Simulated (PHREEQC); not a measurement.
PHREEQC input (Pitzer model, pitzer.dat):

```
SOLUTION 1
  temp 20
  units mol/kgw
  pH 7 charge
  Br 0.58
  Na 0.58
END
```

Output (species under 1e-08 mol/kgw left out):

```
Initial solution 1.

-----------------------------Solution composition------------------------------

	Elements           Molality       Moles

	Br                5.800e-01   5.800e-01
	Na                5.800e-01   5.800e-01

----------------------------Description of solution----------------------------

                                       pH  =   6.998      Charge balance
                                       pe  =   4.000
    Specific Conductance (µS/cm,  20°C)  = 45081
                        Density (g/cm³)  =   1.04319
                               Volume (L)  =   1.01581
                        Activity of water  =   0.981
                 Ionic strength (mol/kgw)  =   5.800e-01
                       Mass of water (kg)  =   1.000e+00
                 Total alkalinity (eq/kg)  =   2.520e-15
                       Temperature (°C)  =  20.00
                  Electrical balance (eq)  =  -1.544e-11
 Percent error, 100*(Cat-|An|)/(Cat+|An|)  =  -0.00
                               Iterations  =   5
                         Gamma iterations  =   3
                      Osmotic coefficient  =   0.93490
                         Density of water  =   0.99820
                                  Total H  = 1.110124e+02
                                  Total O  = 5.550622e+01

----------------------------Distribution of species----------------------------

                                                    MacInnes  MacInnes
                                MacInnes       Log       Log       Log    mole V
   Species          Molality    Activity  Molality  Activity     Gamma  cm³/mol

   OH-             1.130e-07   6.689e-08    -6.947    -7.175    -0.228     -3.04
   H+              1.130e-07   1.004e-07    -6.947    -6.998    -0.052      0.00
   H2O             5.551e+01   9.807e-01     1.744    -0.008     0.000     18.05
Br            5.800e-01
   Br-             5.800e-01   3.801e-01    -0.237    -0.420    -0.184     24.96
Na            5.800e-01
   Na+             5.800e-01   4.231e-01    -0.237    -0.374    -0.137     -0.82

------------------------------Saturation indices-------------------------------

  Phase               SI** log IAP   log K(293 K,   1 atm)

  H2O(g)           -1.64     -0.01    1.63  H2O

**For a gas, SI = log10(fugacity). Fugacity = pressure * phi / 1 atm.
  For ideal gases, phi = 1.
```

No solid was allowed to form. Rows of some solids may be left out of the saturation table. The pe isn't typed and stays at its default of 4, so the indices of metals, sulfur and redox gases mean little.
